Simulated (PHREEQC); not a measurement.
# Cooling-tower water: an equilibrium model

A made-up water analysis in mg/L, 20 °C, pH 7.99, pe 9: Na 253; K 8.68; Ca 124; Mg 36.5; Cl 194; S(6) as SO4 313; Alkalinity as HCO3 496; Zn 1.94.

Valence states are taken as typed.

All values are PHREEQC results (ion-association model, wateq4f.dat), not measurements.

Q: Give the saturation index SI = log(IAP/K) of Nahcolite (NaHCO3), Magnesite (MgCO3), before anything precipitates. Which could form?

A: Nahcolite -3.61; Magnesite +0.23. Supersaturated: Magnesite. (pH 7.99.)

The database's zinc carbonate complexes are estimates, stronger than later reviews accept.
